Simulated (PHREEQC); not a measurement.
Predominance of Ag at 40 °C: total Ag 9e-08 mol/kgw, P 0.0021, in an inert sodium salt; pH is set by adding NaOH or an inert acid, and the ionic strength runs from 0.0073 to 0.46 mol/kgw over the map. No CO2 enters from the air. The second axis is pe, inside the stability field of water, with full redox equilibrium. Only these solids could form: Ag2O, Ag3PO4, AgMetal.  Each point names the form that holds most of the Ag.

The numbers come from PHREEQC with the ion-association model, wateq4f.dat.

Question: Which form predominates at each of these points? (1) pH 1, pe 3 (Eh 0.19 V); (2) pH 1, pe 10 (Eh 0.62 V); (3) pH 3, pe 10 (Eh 0.62 V).

Answer: (1) AgMetal (solid); (2) Ag+; (3) Ag+.

Phases and species missing from the database can't appear, and slow reactions may keep a real system off this map. H3PO4, which wateq4f.dat lacks, is added to it with the constant of phreeqc.dat. Away from 25 °C the constants follow the database's enthalpies or fits; those with neither stay at their 25 °C values. The database has no phosphate complexes of Ag.
